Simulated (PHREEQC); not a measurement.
Part of a PHREEQC output (ion-association model, phreeqc.dat) (species under 1e-09 mol/kgw left out):

```
Initial solution 1.

-----------------------------Solution composition------------------------------

	Elements           Molality       Moles

	Al                3.900e-03   3.900e-03
	C(4)              3.000e-02   3.000e-02
	Cl                6.700e-03   6.700e-03
	K                 6.700e-03   6.700e-03
	Na                6.390e-02   6.390e-02

----------------------------Description of solution----------------------------

                                       pH  =  11.238      Charge balance
                                       pe  =   4.000
    Specific Conductance (µS/cm,  20°C)  = 5209
                        Density (g/cm³)  =   1.00234
                               Volume (L)  =   1.00183
                        Activity of water  =   0.998
                 Ionic strength (mol/kgw)  =   8.474e-02
                       Mass of water (kg)  =   1.000e+00
                 Total alkalinity (eq/kg)  =   7.560e-02
                       Total CO2 (mol/kg)  =   3.000e-02
                       Temperature (°C)  =  20.00
                  Electrical balance (eq)  =   1.622e-14
 Percent error, 100*(Cat-|An|)/(Cat+|An|)  =   0.00
                               Iterations  =  11
                                  Total H  = 1.110311e+02
                                  Total O  = 5.561334e+01

----------------------------Distribution of species----------------------------

                                               Log       Log       Log    mole V
   Species          Molality    Activity  Molality  Activity     Gamma  cm³/mol

   OH-             1.525e-03   1.183e-03    -2.817    -2.927    -0.110     -4.00
   H2O             5.551e+01   9.982e-01     1.744    -0.001     0.000     18.05
Al            3.900e-03
   Al(OH)4-        3.900e-03   3.077e-03    -2.409    -2.512    -0.103     (0)
   Al(OH)3         9.845e-09   1.004e-08    -8.007    -7.998     0.008     (0)
C(4)          3.000e-02
   CO3-2           2.132e-02   8.712e-03    -1.671    -2.060    -0.389     -4.74
   NaCO3-          7.154e-03   5.668e-03    -2.145    -2.247    -0.101     -0.92
   HCO3-           1.495e-03   1.195e-03    -2.825    -2.923    -0.097     24.72
   NaHCO3          3.062e-05   3.123e-05    -4.514    -4.505     0.008      1.80
   CO2             1.634e-08   1.666e-08    -7.787    -7.778     0.008     34.19
Cl            6.700e-03
   Cl-             6.700e-03   5.226e-03    -2.174    -2.282    -0.108     18.14
K             6.700e-03
   K+              6.700e-03   5.212e-03    -2.174    -2.283    -0.109      9.04
Na            6.390e-02
   Na+             5.672e-02   4.515e-02    -1.246    -1.345    -0.099     -1.40
   NaCO3-          7.154e-03   5.668e-03    -2.145    -2.247    -0.101     -0.92
   NaHCO3          3.062e-05   3.123e-05    -4.514    -4.505     0.008      1.80

------------------------------Saturation indices-------------------------------

  Phase               SI** log IAP   log K(293 K,   1 atm)

  Al(OH)3(a)       -1.69      9.45   11.13  Al(OH)3
  CO2(g)           -6.37     -7.78   -1.41  CO2
  Gibbsite          1.05      9.45    8.40  Al(OH)3
  H2(g)           -30.52    -33.60   -3.09  H2
  H2O(g)           -1.63     -0.00    1.63  H2O
  Halite           -5.19     -3.63    1.57  NaCl
  O2(g)           -23.96    -26.81   -2.85  O2
  Sylvite          -5.44     -4.56    0.87  KCl

**For a gas, SI = log10(fugacity). Fugacity = pressure * phi / 1 atm.
  For ideal gases, phi = 1.
```

Problem. What share of the Na does its main species hold, and what mean charge does dissolved Na carry?

Solution. Na+ holds 89 % of the Na; over all its species the charge per Na is 0.78.

This is a speciation only: nothing precipitates in the calculation. The solution is supersaturated, for example in Gibbsite (slow to form), so a real one may precipitate; this is no full list. Complexes and solids missing from the database can't appear. Rows of some solids may be left out of the saturation table. The pe isn't typed and stays at its default of 4, so the indices of metals, sulfur and redox gases mean little. The printed conductance leaves out ions that have no diffusion coefficient in the database.
